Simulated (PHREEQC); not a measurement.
PHREEQC input (ion-association model, wateq4f.dat):

```
SOLUTION 1
  temp 45
  units mol/kgw
  pH 7 charge
  S(6) 0.23042
  Fe(2) 0.00042
END
```

Output (species under 1e-10 mol/kgw left out):

```
Initial solution 1.

-----------------------------Solution composition------------------------------

	Elements           Molality       Moles

	Fe(2)             4.200e-04   4.200e-04
	S(6)              2.304e-01   2.304e-01

----------------------------Description of solution----------------------------

                                       pH  =   0.711      Charge balance
                                       pe  =   4.000
                        Activity of water  =   0.992
                 Ionic strength (mol/kgw)  =   2.694e-01
                       Mass of water (kg)  =   1.000e+00
                 Total alkalinity (eq/kg)  =  -4.600e-01
                       Temperature (°C)  =  45.00
                  Electrical balance (eq)  =  -1.545e-10
 Percent error, 100*(Cat-|An|)/(Cat+|An|)  =  -0.00
                               Iterations  =  11
                                  Total H  = 1.114724e+02
                                  Total O  = 5.642790e+01

----------------------------Distribution of species----------------------------

                                               Log       Log       Log    mole V
   Species          Molality    Activity  Molality  Activity     Gamma  cm³/mol

   H+              2.491e-01   1.944e-01    -0.604    -0.711    -0.108      0.00
   H2O             5.551e+01   9.918e-01     1.744    -0.004     0.000     18.19
Fe(2)         4.200e-04
   Fe+2            2.065e-04   5.950e-05    -3.685    -4.225    -0.540     (0)
   FeHSO4+         1.451e-04   1.056e-04    -3.838    -3.977    -0.138     (0)
   FeSO4           6.843e-05   7.281e-05    -4.165    -4.138     0.027     (0)
S(6)          2.304e-01
   HSO4-           2.107e-01   1.475e-01    -0.676    -0.831    -0.155     (0)
   SO4-2           1.950e-02   4.885e-03    -1.710    -2.311    -0.601     (0)
   FeHSO4+         1.451e-04   1.056e-04    -3.838    -3.977    -0.138     (0)
   FeSO4           6.843e-05   7.281e-05    -4.165    -4.138     0.027     (0)

------------------------------Saturation indices-------------------------------

  Phase               SI** log IAP   log K(318 K,   1 atm)

  H2(g)            -9.42    -12.65   -3.23  H2
  H2O(g)           -1.03     -0.00    1.03  H2O
  Melanterite      -4.56     -6.56   -2.00  FeSO4:7H2O
  O2(g)           -58.02    -61.03   -3.01  O2

**For a gas, SI = log10(fugacity). Fugacity = pressure * phi / 1 atm.
  For ideal gases, phi = 1.
```

This is a speciation only: nothing precipitates in the calculation. At this temperature some constants are extrapolated from 25 °C, and those without enthalpy data are left unchanged. Rows of some solids may be left out of the saturation table. The pe isn't typed and stays at its default of 4, so the indices of metals, sulfur and redox gases mean little. Solids whose constants lack an enthalpy keep their 25 °C log K in the table.
